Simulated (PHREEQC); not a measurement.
LiOH is added in steps, without added water, to 1 kg of water holding 0.014 mol/kgw MgCl2, 6e-06 mol/kgw CO2 and 0.00077 mol/kgw KCl, at 20 °C. Oxygen is held at 0.21 atm. No CO2 enters from the air. Precipitation was switched off in this run.

Base run: PHREEQC, ion-association model, wateq4f.dat. Each further column changes one thing. The table gives CO2 (mol/kgw).

```tsv
LiOH added (mol)	base	metal-ligand complexes left out	Davies equation for every ion	Debye-Hückel limiting law
0	4.36e-6	?	4.33e-6	4.27e-6
0.000275	3.18e-10	7.20e-10	3.09e-10	2.78e-10
0.0006875	5.78e-11	1.69e-10	5.63e-11	?
0.0009625	3.01e-11	9.41e-11	2.93e-11	?
0.001375	1.49e-11	4.89e-11	1.45e-11	1.32e-11
0.00165	1.04e-11	3.45e-11	1.01e-11	9.17e-12
0.001925	7.60e-12	?	7.40e-12	6.73e-12
0.002338	5.12e-12	?	4.99e-12	4.54e-12
0.002612	4.08e-12	1.38e-11	3.97e-12	?
0.003025	3.01e-12	1.02e-11	2.94e-12	2.68e-12
0.0033	2.52e-12	8.49e-12	2.45e-12	2.24e-12
```

Fill in the missing entries.


- 0, metal-ligand complexes left out: 4.41e-6
- 0.0006875, Debye-Hückel limiting law: 5.09e-11
- 0.0009625, Debye-Hückel limiting law: 2.66e-11
- 0.001925, metal-ligand complexes left out: 2.56e-11
- 0.002338, metal-ligand complexes left out: 1.73e-11
- 0.002612, Debye-Hückel limiting law: 3.62e-12

In at least one series the solution becomes supersaturated in solids that the run did not let form, among them Brucite.
